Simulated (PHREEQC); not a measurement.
A solution holds 0.0014 mol SrCl2, 0.0087 mol Na2SO4 and 7.6e-05 mol H4SiO4 per kg of water, at 25 °C. Closed to the air; pH follows from the charge balance.

The numbers come from PHREEQC with the ion-association model, phreeqc.dat.

Q: The ionic strength comes out as 0.0278 mol/kgw. What activity coefficients do Cl-, Na+, Sr+2, NaSO4-, SO4-2 get?

A: Cl- 0.85, Na+ 0.86, Sr+2 0.55, NaSO4- 0.86, SO4-2 0.54.

No solid was allowed to form. The solution is supersaturated, for example in Celestite, so a real one may precipitate; this is no full list.
